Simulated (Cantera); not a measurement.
What does this Cantera script print?

```python
import numpy as np
import cantera as ct

gas_names = """
    CrO3 H2O H2 NO2
""".split()
cond_names = """
    Cr2N(s) Cr2O3(s) Cr2O3(L) CrN(s) Cr(cr) Cr(L)
""".split()


# ... load() reads the species with a 1 bar reference pressure and builds the phases ...
species = {s.name: s for s in load("nasa_gas.yaml", gas_names) + load("nasa_condensed.yaml", cond_names)}
# Each term lists the table entries of one substance; the one whose range holds T is used.
reactions = {
    'CrO3(g) + Cr2N = Cr2O3 + CrN':
        [(-1, ['CrO3']), (-1, ['Cr2N(s)']), (1, ['Cr2O3(s)', 'Cr2O3(L)']), (1, ['CrN(s)'])],
    '2 H2O(g) + CrN = 2 H2(g) + NO2(g) + Cr':
        [(-2, ['H2O']), (-1, ['CrN(s)']), (2, ['H2']), (1, ['NO2']), (1, ['Cr(cr)', 'Cr(L)'])],
}


def pick(names, T):
    return next(species[n] for n in names if species[n].thermo.min_temp <= T <= species[n].thermo.max_temp)


results = []
for label, terms in reactions.items():
    print(label)
    print("     T/K   dH/kJ  dS/(J/K)   dG/kJ   log10 K")
    for T in [450, 550, 650, 750, 850, 950, 1050, 1150, 1250]:
        used = [(nu, pick(names, T)) for nu, names in terms]
        dH = sum(nu * s.thermo.h(T) for nu, s in used) / 1e6
        dS = sum(nu * s.thermo.s(T) for nu, s in used) / 1e3
        dG = dH - T * dS / 1e3
        logK = -dG * 1e6 / (ct.gas_constant * T * np.log(10))
        results.append((label, T, dH, dS, dG, logK, [s.name for _, s in used]))
        print(f"{T:8g} {dH:8.1f} {dS:8.1f} {dG:8.1f} {logK:8.2f}")
```

It prints:

```
CrO3(g) + Cr2N = Cr2O3 + CrN
     T/K   dH/kJ  dS/(J/K)   dG/kJ   log10 K
     450   -829.0   -200.2   -738.9    85.77
     550   -827.0   -196.2   -719.1    68.29
     650   -825.3   -193.3   -699.6    56.22
     750   -823.6   -191.0   -680.4    47.39
     850   -822.2   -189.1   -661.4    40.64
     950   -820.9   -187.7   -642.6    35.33
    1050   -819.9   -186.7   -623.9    31.03
    1150   -818.9   -185.8   -605.2    27.49
    1250   -818.2   -185.2   -586.7    24.52
2 H2O(g) + CrN = 2 H2(g) + NO2(g) + Cr
     T/K   dH/kJ  dS/(J/K)   dG/kJ   log10 K
     450    635.9    112.1    585.4   -67.95
     550    636.8    113.9    574.1   -54.52
     650    637.7    115.6    562.6   -45.21
     750    638.7    117.0    551.0   -38.37
     850    639.7    118.2    539.2   -33.14
     950    640.7    119.3    527.3   -28.99
    1050    641.7    120.3    515.4   -25.64
    1150    642.6    121.2    503.3   -22.86
    1250    643.6    122.0    491.1   -20.52
```

Standard-state values (1 bar) from the NASA 1993 polynomials, evaluated with Cantera. Condensed species are held in their standard states even where they would react or evaporate.
